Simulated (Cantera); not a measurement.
A perfectly stirred reactor is fed with 0.884 % C2H4, 3.07 % O2, 96.0 % N2, equivalence ratio 0.86, at 2.50 bar; it is held at 973 K, and followed from long to short residence time.

Detailed kinetics in Cantera: GRI-Mech 3.0 (53 species, 325 reactions). GRI-Mech 3.0 was tuned for natural gas; its chemistry of ethylene as a main component is partial and can be far from experiment. The temperature is held fixed by assumption; the heat of reaction is taken as removed at once.

**Question.** Predict: x(C2H4) at τ = 0.980 s; x(O2) at τ = 0.980 s; x(C2H4) at τ = 11.0 ms; x(O2) at τ = 11.0 ms.

**Answer.** 
- x(C2H4) at τ = 0.980 s = 0.000575
- x(O2) at τ = 0.980 s = 0.00906
- x(C2H4) at τ = 11.0 ms = 0.00673
- x(O2) at τ = 11.0 ms = 0.0269
